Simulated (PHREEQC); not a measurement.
NaOH is added in steps, without added water, to 1 kg of water holding 0.27 mol/kgw MgSO4, 0.0066 mol/kgw Na2B4O7 and 1.7 mol/kgw NaCl, at 20 °C. The system is closed to CO2. Nothing may precipitate in this run.

Base run: PHREEQC, Pitzer model, pitzer.dat. Each further column changes one thing. The table gives pH.

| NaOH added (mol) | base | NaCl left out | solids may form |
|---|---|---|---|
| 0 | 8.37 | 8.58 | 8.37 |
| 0.002375 | 8.53 | 8.74 | 8.53 |
| 0.003563 | 8.61 | 8.83 | 8.61 |
| 0.005938 | 8.79 | 9.00 | 8.79 |
| 0.007125 | 8.89 | 9.11 | 8.89 |
| 0.0095 | 9.14 | 9.35 | 9.14 |
| 0.01188 | 9.52 | 9.73 | 9.25 |
| 0.01306 | 9.80 | 9.99 | 9.25 |
| 0.01544 | 10.30 | 10.47 | 9.25 |
| 0.01663 | 10.46 | 10.62 | 9.25 |
| 0.019 | 10.68 | 10.83 | 9.25 |

In at least one series the solution becomes supersaturated in solids that the run did not let form, among them Brucite. In brines, pH and single-ion activities rest on the MacInnes convention. Solids allowed in the column 'solids may form': Bischofite, Bloedite, Brucite, Epsomite, Halite, Hexahydrite, Kieserite, Mirabilite, Thenardite, Borax, Boric_acid,s, NaBO2:4H2O, NaB5O8:5H2O, Teepleite, MgCl2_4H2O.
